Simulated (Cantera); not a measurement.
Input: 1 mol Ti, 0.68 mol NH3, 58 mol H2, at 1.00 Torr.

Equilibrium computed with Cantera from the NASA thermochemical tables; the gas is ideal and each condensed phase is pure. Candidate condensed phases: Ti, TiN; 10 gas species. Mutual solubility and eutectic melting of coexisting phases are not modelled. TiN: taken at fixed stoichiometry. Condensed phases not in the tables: Ti2N, N, O or C dissolved in the metal. The numbers say what is thermodynamically allowed, not how fast it happens.

What share of the Ti ends up in condensed phases as a function of T (K), at 1173, 1323, 1473, 1623, 1773, 1923, 2073, 2223?


| T (K) | Ti condensed (%) | as |
|---|---|---|
| 1173 | 100.0 | Ti(β) + TiN(s) |
| 1323 | 100.0 | Ti(β) + TiN(s) |
| 1473 | 100.0 | Ti(β) + TiN(s) |
| 1623 | 99.9 | Ti(β) + TiN(s) |
| 1773 | 98.6 | Ti(β) + TiN(s) |
| 1923 | 84.6 | Ti(β) + TiN(s) |
| 2073 | 61.9 | TiN(s) |
| 2223 | 0.0 | - |
